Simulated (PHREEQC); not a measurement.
PHREEQC input (Pitzer model, pitzer.dat):

```
SOLUTION 1
  temp 25
  units mol/kgw
  pH 7 charge
  Cl 5.64
  K 0.64
  Fe 2.5
  Si 0.00011
  C(4) 1 CO2(g) -3.5
END
```

Output (species under 1e-12 mol/kgw left out):

```
Initial solution 1.

-----------------------------Solution composition------------------------------

	Elements           Molality       Moles

	C(4)              1.321e-05   1.321e-05  Equilibrium with CO2(g)
	Cl                5.640e+00   5.640e+00
	Fe                2.500e+00   2.500e+00
	K                 6.400e-01   6.400e-01
	Si                1.100e-04   1.100e-04

----------------------------Description of solution----------------------------

                                       pH  =   4.879      Charge balance
                                       pe  =   4.000
    Specific Conductance (µS/cm,  25°C)  = 146481
                        Density (g/cm³)  =   1.25726
                               Volume (L)  =   1.08538
                        Activity of water  =   0.783
                 Ionic strength (mol/kgw)  =   8.140e+00
                       Mass of water (kg)  =   1.000e+00
                 Total alkalinity (eq/kg)  =   6.888e-16
                       Total CO2 (mol/kg)  =   1.321e-05
                       Temperature (°C)  =  25.00
                  Electrical balance (eq)  =  -6.769e-11
 Percent error, 100*(Cat-|An|)/(Cat+|An|)  =  -0.00
                               Iterations  =  28
                         Gamma iterations  =   7
                      Osmotic coefficient  =   1.54393
                         Density of water  =   0.99704
                                  Total H  = 1.110129e+02
                                  Total O  = 5.550669e+01

----------------------------Distribution of species----------------------------

                                                    MacInnes  MacInnes
                                MacInnes       Log       Log       Log    mole V
   Species          Molality    Activity  Molality  Activity     Gamma  cm³/mol

   H+              2.575e-06   1.322e-05    -5.589    -4.879     0.710      0.00
   OH-             1.107e-08   5.996e-10    -7.956    -9.222    -1.266      7.42
   H2O             5.551e+01   7.833e-01     1.744    -0.106     0.000     18.07
C(4)          1.321e-05
   CO2             1.067e-05   1.076e-05    -4.972    -4.968     0.004     34.43
   HCO3-           2.541e-06   2.904e-07    -5.595    -6.537    -0.942     40.87
   CO3-2           4.104e-09   1.006e-12    -8.387   -11.998    -3.611     11.48
Cl            5.640e+00
   Cl-             5.640e+00   3.757e+00     0.751     0.575    -0.176     20.38
Fe            2.500e+00
   Fe+2            2.500e+00   8.467e+00     0.398     0.928     0.530    -16.36
K             6.400e-01
   K+              6.400e-01   7.118e-01    -0.194    -0.148     0.046     13.05
Si            1.100e-04
   H4SiO4          1.100e-04   1.081e-04    -3.959    -3.966    -0.007     52.08
   H3SiO4-         1.522e-08   1.206e-09    -7.818    -8.919    -1.101     30.64

------------------------------Saturation indices-------------------------------

  Phase               SI** log IAP   log K(298 K,   1 atm)

  Chalcedony       -0.20     -3.75   -3.55  SiO2
  CO2(g)           -3.50     -4.97   -1.47  CO2	 Pressure   0.0 atm, phi 1.000
  H2O(g)           -1.61     -0.11    1.50  H2O
  Kalicinite       -7.08    -17.02   -9.94  KHCO3
  Quartz            0.23     -3.75   -3.98  SiO2
  SiO2(a)          -1.09     -3.75   -2.66  SiO2
  Sylvite          -0.47      0.43    0.90  KCl

**For a gas, SI = log10(fugacity). Fugacity = pressure * phi / 1 atm.
  For ideal gases, phi = 1.
```

This is a speciation only: nothing precipitates in the calculation. Species that the database lacks are ignored. In brines, pH and single-ion activities rest on the MacInnes convention. Rows of some solids may be left out of the saturation table. The pe isn't typed and stays at its default of 4, so the indices of metals, sulfur and redox gases mean little.
